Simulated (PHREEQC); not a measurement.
Solution A (0.059 mol FeCl3, 0.0048 mol H3AsO4, 0.00032 mol H2SO4 and 0.0045 mol Na2SO4 per kg of water) is mixed with solution B (0.0055 mol/kgw (CH3)4NCl and 0.0035 mol/kgw Na3PO4) at 25 °C; shares are by mass of water, 1 kg in all. Oxygen alone is held at its pressure in air (log pO2 = -0.68). The system is closed to CO2. Names ending in (a), (am) or -a are amorphous solids. The run lets Fe(OH)3(a), Strengite, Scorodite, Jarosite-Na, Halite, Mirabilite precipitate or redissolve, and no other solid.

Equilibrium calculation in PHREEQC: ion-association model, wateq4f.dat.

| share of solution B | pH | Strengite (mol) | Jarosite-Na (mol) | Fe in solution (mol/kgw) | S in solution (mol/kgw) | HPO4-2 (mol/kgw) | FeSO4+ (mol/kgw) |
|---|---|---|---|---|---|---|---|
| 0 | 1.93 | 0 | 0 | 0.0590 | 0.00482 | 0 | 0.00381 |
| 0.1 | 1.95 | 0.000333 | 0 | 0.0528 | 0.00434 | 1.92e-13 | (withheld) |
| 0.2 | 1.97 | 0.000686 | 0 | 0.0465 | 0.00386 | 1.84e-13 | 0.00305 |
| 0.3 | 2.00 | 0.00104 | 0 | 0.0403 | 0.00337 | 1.76e-13 | 0.00268 |
| 0.4 | (withheld) | 0.00139 | 0 | 0.0340 | 0.00289 | (withheld) | 0.00229 |
| 0.5 | 2.09 | 0.00174 | 0 | 0.0278 | 0.00241 | (withheld) | 0.00191 |
| 0.6 | 2.15 | 0.00209 | 0 | 0.0215 | 0.00193 | 1.46e-13 | (withheld) |
| 0.7 | 2.24 | 0.00245 | 0 | 0.0153 | 0.00145 | (withheld) | 0.00112 |
| 0.8 | 2.39 | 0.00280 | 0 | 0.00900 | 0.000964 | (withheld) | 0.000715 |
| 0.9 | 2.68 | 0.00315 | 5.48e-5 | 0.00259 | 0.000372 | 1.72e-13 | 0.000201 |
| 1 | 11.39 | 0 | 0 | 0 | 0 | 0.00284 | 0 |

Problem. Fill in the missing entries.

Solution. 
- 0.1, FeSO4+ (mol/kgw): 0.00343
- 0.4, pH: 2.04
- 0.4, HPO4-2 (mol/kgw): 1.67e-13
- 0.5, HPO4-2 (mol/kgw): 1.57e-13
- 0.6, FeSO4+ (mol/kgw): 0.00152
- 0.7, HPO4-2 (mol/kgw): 1.35e-13
- 0.8, HPO4-2 (mol/kgw): 1.27e-13

Strengite, Jarosite-Na form slowly in practice; the run takes equilibrium as reached. Species that the database lacks are ignored. The database's scorodite may be far more soluble than the real mineral, and it has no iron arsenate complexes; the constant wasn't checked at its source. (CH3)4N+ isn't in the database: it is added as a free cation with an ion size of 4 Å. H3PO4, which wateq4f.dat lacks, is added to it with the constant of phreeqc.dat.
